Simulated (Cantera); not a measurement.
A perfectly stirred reactor is fed with CH4 : H2 : O2 : N2 = 1 : 0.55 : 1.26 : 13.9 (molar parts), at 5.00 bar; it is adiabatic with a 775 K inlet, and is followed from long to short residence time, starting on the burning branch (τ in s: 0.044, 0.019, 0.0083, 0.0036, 0.0016, 0.00067, 0.00029, 0.00013, 5.5e-05, 2.4e-05, 1e-05).

Model: GRI-Mech 3.0 (53 species, 325 reactions), integrated in Cantera.

x: mole fraction; the columns are a selection and need not sum to one.

```json
[
 {"τ (s)": "0.044", "T (K)": "1492", "x CH4": "0.0129", "x H2": "0.0350", "x O2": "0.00411", "x CH2CO": "0.000110", "x H2O2": "___", "x C2H4": "0.000687", "x C2H": "8.81e-10"},
 {"τ (s)": "0.019", "T (K)": "1457", "x CH4": "0.0143", "x H2": "0.0351", "x O2": "0.00734", "x CH2CO": "0.000171", "x H2O2": "___", "x C2H4": "0.00102", "x C2H": "6.18e-10"},
 {"τ (s)": "0.0083", "T (K)": "1336", "x CH4": "0.0206", "x H2": "0.0348", "x O2": "0.0192", "x CH2CO": "0.000247", "x H2O2": "___", "x C2H4": "0.00149", "x C2H": "6.14e-11"},
 {"τ (s)": "0.0036", "T (K)": "775", "x CH4": "0.0598", "x H2": "0.0329", "x O2": "0.0754", "x CH2CO": "<1e-12", "x H2O2": "1.44e-12", "x C2H4": "<1e-12", "x C2H": "<1e-12"},
 {"τ (s)": "0.0016", "T (K)": "775", "x CH4": "0.0598", "x H2": "0.0329", "x O2": "0.0754", "x CH2CO": "<1e-12", "x H2O2": "<1e-12", "x C2H4": "<1e-12", "x C2H": "<1e-12"},
 {"τ (s)": "0.00067", "T (K)": "775", "x CH4": "0.0598", "x H2": "0.0329", "x O2": "0.0754", "x CH2CO": "<1e-12", "x H2O2": "<1e-12", "x C2H4": "<1e-12", "x C2H": "<1e-12"},
 {"τ (s)": "0.00029", "T (K)": "775", "x CH4": "0.0598", "x H2": "0.0329", "x O2": "0.0754", "x CH2CO": "<1e-12", "x H2O2": "<1e-12", "x C2H4": "<1e-12", "x C2H": "<1e-12"},
 {"τ (s)": "0.00013", "T (K)": "775", "x CH4": "0.0598", "x H2": "0.0329", "x O2": "0.0754", "x CH2CO": "<1e-12", "x H2O2": "<1e-12", "x C2H4": "<1e-12", "x C2H": "<1e-12"},
 {"τ (s)": "5.5e-5", "T (K)": "775", "x CH4": "0.0598", "x H2": "0.0329", "x O2": "0.0754", "x CH2CO": "<1e-12", "x H2O2": "<1e-12", "x C2H4": "<1e-12", "x C2H": "<1e-12"},
 {"τ (s)": "2.4e-5", "T (K)": "775", "x CH4": "0.0598", "x H2": "0.0329", "x O2": "0.0754", "x CH2CO": "<1e-12", "x H2O2": "<1e-12", "x C2H4": "<1e-12", "x C2H": "<1e-12"},
 {"τ (s)": "1.0e-5", "T (K)": "775", "x CH4": "0.0598", "x H2": "0.0329", "x O2": "0.0754", "x CH2CO": "<1e-12", "x H2O2": "<1e-12", "x C2H4": "<1e-12", "x C2H": "<1e-12"}
]
```

Question: Complete the blanks.

Answer: 
- 0.044, x H2O2: 5.62e-8
- 0.019, x H2O2: 1.45e-7
- 0.0083, x H2O2: 1.44e-6
